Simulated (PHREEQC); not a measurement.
Part of a PHREEQC output (ion-association model, wateq4f.dat) (species under 1e-09 mol/kgw left out):

```
Initial solution 1.

-----------------------------Solution composition------------------------------

	Elements           Molality       Moles

	C(4)              1.100e-02   1.100e-02
	Cl                4.600e-02   4.600e-02
	K                 8.000e-05   8.000e-05
	Na                5.700e-02   5.700e-02
	P                 4.000e-05   4.000e-05

----------------------------Description of solution----------------------------

                                       pH  =   8.140      Charge balance
                                       pe  =   4.000
                        Activity of water  =   0.998
                 Ionic strength (mol/kgw)  =   5.696e-02
                       Mass of water (kg)  =   1.000e+00
                 Total alkalinity (eq/kg)  =   1.104e-02
                       Total CO2 (mol/kg)  =   1.100e-02
                       Temperature (°C)  =  20.00
                  Electrical balance (eq)  =  -1.913e-11
 Percent error, 100*(Cat-|An|)/(Cat+|An|)  =  -0.00
                               Iterations  =   6
                                  Total H  = 1.110232e+02
                                  Total O  = 5.553923e+01

----------------------------Distribution of species----------------------------

                                               Log       Log       Log    mole V
   Species          Molality    Activity  Molality  Activity     Gamma  cm³/mol

   OH-             1.163e-06   9.346e-07    -5.935    -6.029    -0.095     (0)
   H+              8.534e-09   7.250e-09    -8.069    -8.140    -0.071      0.00
   H2O             5.551e+01   9.981e-01     1.744    -0.001     0.000     18.05
C(4)          1.100e-02
   HCO3-           1.048e-02   8.619e-03    -1.980    -2.065    -0.085     (0)
   NaHCO3          2.218e-04   2.247e-04    -3.654    -3.648     0.006     (0)
   CO2             1.489e-04   1.508e-04    -3.827    -3.821     0.006     (0)
   CO3-2           1.094e-04   5.007e-05    -3.961    -4.300    -0.339     (0)
   NaCO3-          4.067e-05   3.345e-05    -4.391    -4.476    -0.085     (0)
Cl            4.600e-02
   Cl-             4.600e-02   3.705e-02    -1.337    -1.431    -0.094     (0)
K             8.000e-05
   K+              8.000e-05   6.444e-05    -4.097    -4.191    -0.094     (0)
   KHPO4-          2.464e-09   2.026e-09    -8.608    -8.693    -0.085     (0)
Na            5.700e-02
   Na+             5.674e-02   4.636e-02    -1.246    -1.334    -0.088     (0)
   NaHCO3          2.218e-04   2.247e-04    -3.654    -3.648     0.006     (0)
   NaCO3-          4.067e-05   3.345e-05    -4.391    -4.476    -0.085     (0)
   NaHPO4-         1.773e-06   1.458e-06    -5.751    -5.836    -0.085     (0)
P             4.000e-05
   HPO4-2          3.586e-05   1.613e-05    -4.445    -4.792    -0.347     (0)
   H2PO4-          2.356e-06   1.938e-06    -5.628    -5.713    -0.085     (0)
   NaHPO4-         1.773e-06   1.458e-06    -5.751    -5.836    -0.085     (0)
   PO4-3           5.471e-09   9.059e-10    -8.262    -9.043    -0.781     (0)
   KHPO4-          2.464e-09   2.026e-09    -8.608    -8.693    -0.085     (0)

------------------------------Saturation indices-------------------------------

  Phase               SI** log IAP   log K(293 K,   1 atm)

  CO2(g)           -2.41     -3.82   -1.41  CO2
  H2(g)           -24.28    -27.41   -3.13  H2
  H2O(g)           -1.64     -0.00    1.64  H2O
  Halite           -4.34     -2.76    1.57  NaCl
  Nahcolite        -2.80     -3.40   -0.59  NaHCO3
  Natron           -5.47     -6.98   -1.51  Na2CO3:10H2O
  O2(g)           -36.35    -39.21   -2.85  O2
  Thermonatrite    -7.13     -6.97    0.16  Na2CO3:H2O
  Trona            -9.80    -10.37   -0.57  NaHCO3:Na2CO3:2H2O

**For a gas, SI = log10(fugacity). Fugacity = pressure * phi / 1 atm.
  For ideal gases, phi = 1.
```

**Question.** What share of the P does its main species hold, and what mean charge does dissolved P carry?

**Answer.** HPO4-2 holds 90 % of the P; over all its species the charge per P is -1.90.

Precipitation was switched off in this run. H3PO4, which wateq4f.dat lacks, is added to it with the constant of phreeqc.dat. Rows of some solids may be left out of the saturation table. The pe isn't typed and stays at its default of 4, so the indices of metals, sulfur and redox gases mean little.
